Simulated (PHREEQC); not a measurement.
Part of a PHREEQC output (ion-association model, phreeqc.dat) (species under 1e-09 mol/kgw left out):

```
Initial solution 1.

-----------------------------Solution composition------------------------------

	Elements           Molality       Moles

	S(6)              1.732e-04   1.732e-04
	Zn                3.200e-06   3.200e-06

----------------------------Description of solution----------------------------

                                       pH  =   3.486      Charge balance
                                       pe  =   4.000
    Specific Conductance (µS/cm,  25°C)  = 141
                        Density (g/cm³)  =   0.99706
                               Volume (L)  =   1.00297
                        Activity of water  =   1.000
                 Ionic strength (mol/kgw)  =   5.125e-04
                       Mass of water (kg)  =   1.000e+00
                 Total alkalinity (eq/kg)  =  -3.400e-04
                       Temperature (°C)  =  25.00
                  Electrical balance (eq)  =   7.339e-15
 Percent error, 100*(Cat-|An|)/(Cat+|An|)  =   0.00
                               Iterations  =   7
                                  Total H  = 1.110128e+02
                                  Total O  = 5.550691e+01

----------------------------Distribution of species----------------------------

                                               Log       Log       Log    mole V
   Species          Molality    Activity  Molality  Activity     Gamma  cm³/mol

   H+              3.351e-04   3.268e-04    -3.475    -3.486    -0.011      0.00
   H2O             5.551e+01   1.000e+00     1.744    -0.000     0.000     18.07
S(6)          1.732e-04
   SO4-2           1.682e-04   1.518e-04    -3.774    -3.819    -0.045     14.48
   HSO4-           4.948e-06   4.822e-06    -5.306    -5.317    -0.011     40.27
   ZnSO4           9.954e-08   9.955e-08    -7.002    -7.002     0.000     21.71
Zn            3.200e-06
   Zn+2            3.100e-06   2.798e-06    -5.509    -5.553    -0.045    -25.39
   ZnSO4           9.954e-08   9.955e-08    -7.002    -7.002     0.000     21.71

------------------------------Saturation indices-------------------------------

  Phase               SI** log IAP   log K(298 K,   1 atm)

  H2(g)           -15.02    -18.12   -3.10  H2
  H2O(g)           -1.50     -0.00    1.50  H2O
  O2(g)           -53.24    -56.14   -2.89  O2
  Zn(OH)2(e)      -10.08      1.42   11.50  Zn(OH)2

**For a gas, SI = log10(fugacity). Fugacity = pressure * phi / 1 atm.
  For ideal gases, phi = 1.
```

Problem. What share of the Zn does its main species hold, and what mean charge does dissolved Zn carry?

Solution. Zn+2 holds 97 % of the Zn; over all its species the charge per Zn is 1.94.

No solid was allowed to form. Rows of some solids may be left out of the saturation table. The pe isn't typed and stays at its default of 4, so the indices of metals, sulfur and redox gases mean little.
